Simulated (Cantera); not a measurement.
Stirred combustor or abatement burner

A perfectly stirred reactor is fed with 5.65 % C₂H₆, 19.8 % O₂, 74.6 % N₂, at 9.40 bar; it is adiabatic with a 725 K inlet, and is followed from long to short residence time, starting on the burning branch (τ in s: 0.029, 0.015, 0.0079, 0.0041, 0.0022, 0.0011, 0.00059, 0.00031, 0.00016, 8.5e-05, 4.4e-05).

Cantera simulation using GRI-Mech 3.0 (53 species, 325 reactions); the numbers are that mechanism's predictions, not measurements.

```
τ (s)    T (K)   x C₂H₆     x O₂    x HO₂       x H   x CO₂    x N₂O   x C₂H₂
-------  -----  -------  -------  -------  --------  ------  -------  -------
0.029     2531  5.09e-8  0.00703  2.68e-6  0.000635  0.0925  6.92e-7  2.68e-7
0.015     2530  9.79e-8  0.00723  2.76e-6  0.000648  0.0923  7.04e-7  5.07e-7
0.0079    2528  1.85e-7  0.00755  2.90e-6  0.000672  0.0921  7.18e-7  9.28e-7
0.0041    2525  3.53e-7  0.00802  3.12e-6  0.000715  0.0917  7.36e-7  1.69e-6
0.0022    2518  6.54e-7  0.00867  3.45e-6  0.000786  0.0909  7.53e-7  2.92e-6
0.0011    2505  1.30e-6  0.00965  4.02e-6  0.000920  0.0895  7.71e-7  5.19e-6
0.00059   2487  2.40e-6   0.0108  4.83e-6   0.00112  0.0876  7.85e-7  8.32e-6
0.00031   2460  4.51e-6   0.0124  6.14e-6   0.00143  0.0850  7.91e-7  1.29e-5
0.00016   2424  8.54e-6   0.0144  8.23e-6   0.00190  0.0817  7.87e-7  1.93e-5
8.5e-5    2383  1.56e-5   0.0167  1.13e-5   0.00250  0.0779  7.69e-7  2.73e-5
4.4e-5    2333  2.95e-5   0.0196  1.61e-5   0.00327  0.0732  7.39e-7  3.86e-5
```
x: mole fraction; the columns are a selection and need not sum to one.
